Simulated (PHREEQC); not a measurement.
Model water analysis in mg/L, 25 °C, pH 6.77, pe 0.4:

```csv
constituent,mg/L
Na,6.13
K,4.2
Ca,2.02
Mg,2.18
Cl,8.92
S(6) as SO4,14.1
Alkalinity as HCO3,7.04
Br,0.0386
Mn(2),0.0173
B,0.0842
Ba,1
```

Valence states are taken as typed.

Equilibrium calculation in PHREEQC: ion-association model, wateq4f.dat.

This is a speciation only: nothing precipitates in the calculation.

**Question.** Predict the charge-balance error.

**Answer.** charge-balance error 0.6 %.

**Question.** In which forms is C present?

**Answer.** HCO3- 73 %, CO2 27 % of the C.

The solution is supersaturated, for example in Barite, so a real one may precipitate; this is no full list.
